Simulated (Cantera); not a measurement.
What does this Cantera script print?

```python
import numpy as np
import cantera as ct

gas_names = """
    F FO FO2 F2 F2O FS2F,fluorodisu H HF HOF HO2 HSO3F H2 H2F2 H2O H2O2 H2S H2SO4 H3F3 H4F4 H5F5 H6F6
    H7F7 O OH O2 O3 S SF SF2 SF3 SF4 SF5 SF6 SH SO SOF2 SO2 SO2F2 SO3 S2 S2F2,thiothiony S2O S8
""".split()
cond_names = """
    H2O(s) H2O(L) H2SO4(L) S(cr1) S(cr2) S(L)
""".split()


# ... load() reads the species with a 1 bar reference pressure and builds the phases ...
atoms = {
    'HF': {'H': 1, 'F': 1},
    'SO2': {'S': 1, 'O': 2},
    'O2': {'O': 2},
}
top_T = {}  # K; cautious upper limits of use, not melting points


# ... equilibrate(T, P, feed) seeds the gas with the atoms and calls Mixture.equilibrate('TP', solver="vcs", rtol=1e-11, max_steps=5000) ...
results = []
feed = {'HF': 1, 'SO2': 0.14, 'O2': 0.22}  # mol
T = 575  # K
P = 410000  # Pa
mix = equilibrate(T, P, feed)
results.append((T, P, feed, dict(zip(mix.species_names, mix.species_moles))))
print(gas.report(threshold=1e-05))
for i in range(1, mix.n_phases):
    print(f"{mix.phase(i).name:16s} {mix.phase_moles(i):12.5e} mol")
```

Output:

```
       temperature   575 K
          pressure   4.1e+05 Pa
           density   2.6745 kg/m^3
  mean mol. weight   31.187 kg/kmol
   phase of matter   gas

                          1 kg             1 kmol
                     ---------------   ---------------
          enthalpy       -9.0835e+06       -2.8328e+08  J
   internal energy       -9.2368e+06       -2.8806e+08  J
           entropy            6811.2        2.1242e+05  J/K
    Gibbs function          -1.3e+07       -4.0542e+08  J
 heat capacity c_p            1219.6             38034  J/K
 heat capacity c_v            952.97             29720  J/K

                      mass frac. Y      mole frac. X     chem. pot. / RT
                     ---------------   ---------------   ---------------
                HF           0.46952            0.7319           -77.426
             HSO3F           0.28298          0.088195           -196.09
              H2F2         0.0015422          0.001202           -154.85
               H2O         0.0091074          0.015766           -76.752
             H2SO4          0.018734         0.0059575           -195.42
                O2           0.13327           0.12989           -25.936
             SO2F2          0.071089          0.021724           -196.76
               SO3          0.013751         0.0053566           -118.66
     [  +35 minor]        4.3699e-06        2.2259e-06

H2O(L)            0.00000e+00 mol
H2SO4(L)          0.00000e+00 mol
S(L)              0.00000e+00 mol
```

Method: chemical equilibrium by Gibbs-energy minimisation in Cantera with the NASA 1993 tables (ideal gas, pure condensed phases).
